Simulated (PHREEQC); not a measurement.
PHREEQC input (ion-association model, phreeqc.dat):

```
SOLUTION 1
  temp 28
  units mol/kgw
  pH 7 charge
  F 0.1556
  Si 0.0044
  N(-3) 0.0088
  B 0.0023
  Cl 0.0081
END
```

Output (species under 1e-10 mol/kgw left out):

```
Initial solution 1.

-----------------------------Solution composition------------------------------

	Elements           Molality       Moles

	B                 2.300e-03   2.300e-03
	Cl                8.100e-03   8.100e-03
	F                 1.556e-01   1.556e-01
	N(-3)             8.800e-03   8.800e-03
	Si                4.400e-03   4.400e-03

----------------------------Description of solution----------------------------

                                       pH  =   1.804      Charge balance
                                       pe  =   4.000
    Specific Conductance (µS/cm,  28°C)  = 7485
                        Density (g/cm³)  =   0.99798
                               Volume (L)  =   1.00572
                        Activity of water  =   0.997
                 Ionic strength (mol/kgw)  =   3.120e-02
                       Mass of water (kg)  =   1.000e+00
                 Total alkalinity (eq/kg)  =  -1.549e-01
                       Temperature (°C)  =  28.00
                  Electrical balance (eq)  =   4.057e-13
 Percent error, 100*(Cat-|An|)/(Cat+|An|)  =   0.00
                               Iterations  =  16
                                  Total H  = 1.111780e+02
                                  Total O  = 5.550622e+01

----------------------------Distribution of species----------------------------

                                               Log       Log       Log    mole V
   Species          Molality    Activity  Molality  Activity     Gamma  cm³/mol

   H+              1.800e-02   1.570e-02    -1.745    -1.804    -0.059      0.00
   H2O             5.551e+01   9.973e-01     1.744    -0.001     0.000     18.08
B             2.300e-03
   BF4-            2.292e-03   1.941e-03    -2.640    -2.712    -0.072     (0)
   BF3OH-          8.042e-06   6.810e-06    -5.095    -5.167    -0.072     (0)
   BF2(OH)2-       1.103e-07   9.338e-08    -6.958    -7.030    -0.072     (0)
   H3BO3           6.748e-09   6.797e-09    -8.171    -8.168     0.003     39.45
Cl            8.100e-03
   Cl-             8.100e-03   6.827e-03    -2.092    -2.166    -0.074     18.29
F             1.556e-01
   HF              1.101e-01   1.109e-01    -0.958    -0.955     0.003     12.63
   F-              5.307e-03   4.462e-03    -2.275    -2.350    -0.075     -1.15
   SiF6-2          4.400e-03   2.306e-03    -2.357    -2.637    -0.281     43.29
   HF2-            2.293e-03   1.942e-03    -2.640    -2.712    -0.072     22.32
   BF4-            2.292e-03   1.941e-03    -2.640    -2.712    -0.072     (0)
   BF3OH-          8.042e-06   6.810e-06    -5.095    -5.167    -0.072     (0)
   BF2(OH)2-       1.103e-07   9.338e-08    -6.958    -7.030    -0.072     (0)
N(-3)         8.800e-03
   NH4+            8.800e-03   7.335e-03    -2.056    -2.135    -0.079     18.16
   NH3             3.261e-10   3.285e-10    -9.487    -9.484     0.003     24.53
Si            4.400e-03
   SiF6-2          4.400e-03   2.306e-03    -2.357    -2.637    -0.281     43.29

------------------------------Saturation indices-------------------------------

  Phase               SI** log IAP   log K(301 K,   1 atm)

  Chalcedony       -7.86    -11.38   -3.52  SiO2
  H2(g)           -11.66    -14.77   -3.11  H2
  H2O(g)           -1.43     -0.00    1.43  H2O
  NH3(g)          -11.22     -9.48    1.73  NH3
  O2(g)           -58.97    -61.88   -2.91  O2
  Quartz           -7.44    -11.38   -3.94  SiO2
  SiO2(a)          -8.69    -11.38   -2.69  SiO2

**For a gas, SI = log10(fugacity). Fugacity = pressure * phi / 1 atm.
  For ideal gases, phi = 1.
```

This is a speciation only: nothing precipitates in the calculation. SiF6-2 is the database's only silicon fluoride. Real BF4- forms and hydrolyses slowly; the run takes it at equilibrium. Rows of some solids may be left out of the saturation table. The pe isn't typed and stays at its default of 4, so the indices of metals, sulfur and redox gases mean little. The printed conductance leaves out ions that have no diffusion coefficient in the database.
